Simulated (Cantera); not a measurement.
What does this Cantera script print?

```python
import numpy as np
import cantera as ct

gas_names = """
    NO2 N ZrO2
""".split()
cond_names = """
    Zr(a) Zr(b) Zr(L)
""".split()


# ... load() reads the species with a 1 bar reference pressure and builds the phases ...
species = {s.name: s for s in load("nasa_gas.yaml", gas_names) + load("nasa_condensed.yaml", cond_names)}
# Each term lists the table entries of one substance; the one whose range holds T is used.
reactions = {
    'Zr + NO2(g) = N(g) + ZrO2(g)':
        [(-1, ['Zr(a)', 'Zr(b)', 'Zr(L)']), (-1, ['NO2']), (1, ['N']), (1, ['ZrO2'])],
}


def pick(names, T):
    return next(species[n] for n in names if species[n].thermo.min_temp <= T <= species[n].thermo.max_temp)


results = []
for label, terms in reactions.items():
    print(label)
    print("     T/K   dH/kJ  dS/(J/K)   dG/kJ   log10 K")
    for T in [300, 2475, 2500, 2525, 2550, 2575, 2600, 2625, 2650, 2675, 2700, 2725]:
        used = [(nu, pick(names, T)) for nu, names in terms]
        dH = sum(nu * s.thermo.h(T) for nu, s in used) / 1e6
        dS = sum(nu * s.thermo.s(T) for nu, s in used) / 1e3
        dG = dH - T * dS / 1e3
        logK = -dG * 1e6 / (ct.gas_constant * T * np.log(10))
        results.append((label, T, dH, dS, dG, logK, [s.name for _, s in used]))
        print(f"{T:8g} {dH:8.1f} {dS:8.1f} {dG:8.1f} {logK:8.2f}")
```

It prints:

```
Zr + NO2(g) = N(g) + ZrO2(g)
     T/K   dH/kJ  dS/(J/K)   dG/kJ   log10 K
     300    152.3    148.0    107.9   -18.79
    2475    108.3    125.1   -201.3     4.25
    2500    107.7    124.9   -204.4     4.27
    2525    107.1    124.6   -207.5     4.29
    2550    106.6    124.4   -210.7     4.31
    2575    106.0    124.2   -213.8     4.34
    2600    105.4    123.9   -216.9     4.36
    2625    104.8    123.7   -220.0     4.38
    2650    104.2    123.5   -223.0     4.40
    2675    103.7    123.3   -226.1     4.42
    2700    103.1    123.1   -229.2     4.43
    2725    102.5    122.9   -232.3     4.45
```

Cantera with NASA thermochemical tables; ideal gases at 1 bar, condensed phases pure. Condensed species are held in their standard states even where they would react or evaporate.
